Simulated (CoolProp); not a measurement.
Acetone at 500.67 K and 6.41 MPa is throttled through a valve to 1.72 MPa with no heat exchange. Each further row changes one setting.

Model: reference Helmholtz-energy equation of state, Lemmon 2006, in CoolProp. It is a short technical equation, of lower accuracy than the large ones.

| case | temperature change (K) | final phase | final density (kg/m³) |
|---|---|---|---|
| as stated | -55.6 | two-phase, vapour fraction 0.489 | 73.7 |
| outlet pressure 0.516 MPa | ___ | ___ | ___ |
| outlet pressure 2.24 MPa | -40.3 | two-phase, vapour fraction 0.397 | 116 |

Complete the blanks.


- outlet pressure 0.516 MPa, temperature change (K): -114.3
- outlet pressure 0.516 MPa, final phase: two-phase, vapour fraction 0.731
- outlet pressure 0.516 MPa, final density (kg/m³): 14.7
